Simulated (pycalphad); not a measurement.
**Effect of Y content in Si-Y**

Computed with pycalphad from the COST 507 light-alloy database (1999), at 1 atm. The data set is of 1999 and partly superseded. Amounts are mole fractions of atoms.

```json
[
 {"alloy": "Si-57.74Y (wt.%)", "liquidus (K)": "1888", "first solid": "SI5Y3_H", "solidus (K)": "1485", "phases at 850 K": "SI2Y_R 0.90, DIAMOND_A4 0.10"},
 {"alloy": "Si-82.78Y (wt.%)", "liquidus (K)": "2129", "first solid": "SI3Y5", "solidus (K)": "2114", "phases at 850 K": "SI3Y5 0.68, SI4Y5 0.32"},
 {"alloy": "Si-96.77Y (wt.%)", "liquidus (K)": "1568", "first solid": "SI3Y5", "solidus (K)": "1528", "phases at 850 K": "HCP_A3 0.75, SI3Y5 0.25"}
]
```

Database names, with the compositions (at.%) that they take in these runs: SI5Y3_H: Si 62 Y 38; SI2Y_R: Si 67 Y 33; SI3Y5: Y 62 Si 37; SI4Y5: Y 56 Si 44. HCP_A3 is hcp; DIAMOND_A4 is diamond (Si).
